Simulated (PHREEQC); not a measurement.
Synthetic water in mmol/kgw, 25 °C, pH 2.01, pe 11.8:

| constituent | mmol/kgw |
|---|---|
| Na | 0.794 |
| K | 1.58 |
| Ca | 4.57 |
| Mg | 1.54 |
| Cl | 5.56 |
| S(6) | 14.5 |
| Sr | 0.11 |
| Ba | 0.00331 |
| Cu(2) | 0.00225 |
| Fe(3) | 0.0276 |

Valence states are taken as typed.

Computed with PHREEQC (ion-association model, phreeqc.dat).

Each row changes one thing in this solution. No solid was allowed to form.

```json
[
 {"case": "as made", "ionic strength (mol/kgw)": "0.0368", "SO4-2 (mol/kgw)": "0.00802", "HSO4- (mol/kgw)": "0.00457", "Ca+2 (mol/kgw)": "0.00329", "CaSO4 (mol/kgw)": "0.00119", "Mg+2 (mol/kgw)": "0.00103", "SI of Gypsum (CaSO4:2H2O)": "-0.59", "SI of Goethite (FeOOH)": "+0.66"},
 {"case": "all concentrations times 4 at the same typed pH", "ionic strength (mol/kgw)": "(withheld)", "SO4-2 (mol/kgw)": "0.0321", "HSO4- (mol/kgw)": "0.0138", "Ca+2 (mol/kgw)": "0.0103", "CaSO4 (mol/kgw)": "0.00739", "Mg+2 (mol/kgw)": "0.00309", "SI of Gypsum (CaSO4:2H2O)": "+0.21", "SI of Goethite (FeOOH)": "+0.73"},
 {"case": "Mg from 1.54 to 0.77 mmol/kgw", "ionic strength (mol/kgw)": "(withheld)", "SO4-2 (mol/kgw)": "0.00815", "HSO4- (mol/kgw)": "0.00466", "Ca+2 (mol/kgw)": "0.00326", "CaSO4 (mol/kgw)": "0.00122", "Mg+2 (mol/kgw)": "0.000513", "SI of Gypsum (CaSO4:2H2O)": "-0.58", "SI of Goethite (FeOOH)": "+0.65"}
]
```

Task: What belongs in the gaps?

Result: 
- all concentrations times 4 at the same typed pH, ionic strength (mol/kgw): 0.121
- Mg from 1.54 to 0.77 mmol/kgw, ionic strength (mol/kgw): 0.0360

Some of these states are supersaturated (in Barite, Hematite (slow to form), Celestite, for instance).
